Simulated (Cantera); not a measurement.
Feed: 1 mol TiO2, 4.9 mol C, 7.8 mol N2, held at 702 °C and 58.0 Pa.

Method: chemical equilibrium by Gibbs-energy minimisation in Cantera with the NASA 1993 tables (ideal gas, pure condensed phases). Candidate condensed phases: C, Ti, TiC, TiN, TiO, TiO2, Ti2O3, Ti3O5, Ti4O7; 27 gas species. TiN: taken at fixed stoichiometry. Condensed phases not in the tables: Magnéli phases beyond Ti4O7. Equilibrium is a limit: real reactors are often held back by kinetics, nucleation or transport.

Base state: N2 0.892, CO 0.108 (mole fractions); condensed: C(graphite) + TiN(s) + Ti4O7(s).

Question: What changes in the equilibrium state with this change: temperature from 702 °C to 1827 °C?

Answer: 
```json
[
 {"species": "N2", "before": "0.892", "after": "0.796"},
 {"species": "CO", "before": "0.108", "after": "0.204"},
 {"species": "CN", "before": "<1e-9", "after": "7.24e-5"},
 {"species": "C(graphite), mol", "before": "3.98", "after": "1.90"},
 {"species": "TiN(s), mol", "before": "0.383", "after": "0"},
 {"species": "Ti4O7(s), mol", "before": "0.154", "after": "0"},
 {"species": "TiC(s), mol", "before": "0", "after": "1.000"}
]
```
TiC: taken at fixed stoichiometry.

Question: What changes in the equilibrium state with this change: temperature from 702 °C to 1100 °C?

Answer: 
```json
[
 {"species": "N2", "before": "0.892", "after": "0.796"},
 {"species": "CO", "before": "0.108", "after": "0.204"},
 {"species": "C(graphite), mol", "before": "3.98", "after": "1.90"},
 {"species": "TiN(s), mol", "before": "0.383", "after": "0"},
 {"species": "Ti4O7(s), mol", "before": "0.154", "after": "0"},
 {"species": "TiC(s), mol", "before": "0", "after": "1.00"}
]
```
TiC: taken at fixed stoichiometry.
